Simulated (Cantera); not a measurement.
Standard-state values (1 bar) from the NASA 1993 polynomials, evaluated with Cantera. Values are per mole of reaction as written; species without (g) are pure solids or liquids, kept so even where they would boil at 1 bar.

6 KOH(g) → 3 H2O(g) + O3(g) + 6 K(g)

| T (K) | ΔH° (kJ) | ΔS° (J/K) | ΔG° (kJ) | log10 K |
|---|---|---|---|---|
| 300 | (withheld) | (withheld) | (withheld) | (withheld) |
| 1125 | 1322.4 | 309.7 | 973.9 | -45.22 |
| 1175 | (withheld) | (withheld) | (withheld) | (withheld) |
| 1225 | 1320.1 | 307.8 | 943.0 | -40.21 |
| 1275 | 1319.0 | 307.0 | 927.7 | -38.00 |
| 1325 | 1318.0 | 306.2 | 912.4 | -35.97 |
| 1375 | (withheld) | (withheld) | (withheld) | (withheld) |
| 1425 | 1316.0 | 304.7 | 881.8 | -32.32 |
| 1475 | (withheld) | (withheld) | (withheld) | (withheld) |

Problem. Complete the blanks.

Solution. 
- 300, ΔH° (kJ): 1346.0
- 300, ΔS° (J/K): 349.0
- 300, ΔG° (kJ): 1241.3
- 300, log10 K: -216.13
- 1175, ΔH° (kJ): 1321.2
- 1175, ΔS° (J/K): 308.8
- 1175, ΔG° (kJ): 958.5
- 1175, log10 K: -42.61
- 1375, ΔH° (kJ): 1317.0
- 1375, ΔS° (J/K): 305.4
- 1375, ΔG° (kJ): 897.1
- 1375, log10 K: -34.08
- 1475, ΔH° (kJ): 1315.1
- 1475, ΔS° (J/K): 304.1
- 1475, ΔG° (kJ): 866.6
- 1475, log10 K: -30.69
